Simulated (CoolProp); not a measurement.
A single-stage vapour-compression cycle with R1234ze(E): evaporating at 212.15 K (dew point), condensing at 249.15 K (bubble point), superheat 10 K, subcooling 8 K, compressor efficiency 0.9, no pressure losses. Each further row changes one setting.

The numbers come from the reference Helmholtz-energy equation of state, Thol 2016 in CoolProp.

```csv
case,cooling COP,pressure ratio,discharge temperature (K),refrigerating effect (kJ/kg),volumetric capacity (kJ/m³)
as stated,4.73,7.75,274.5,190,123
evaporating temperature 217.15 K,5.71,5.60,271.5,193,170
condensing temperature 244.15 K,5.57,6.14,268.3,196,127
subcooling 13 K,4.88,7.75,274.5,196,127
superheat 20 K,4.71,7.75,285.4,197,122
compressor efficiency 0.8,4.20,7.75,280.4,190,123
```
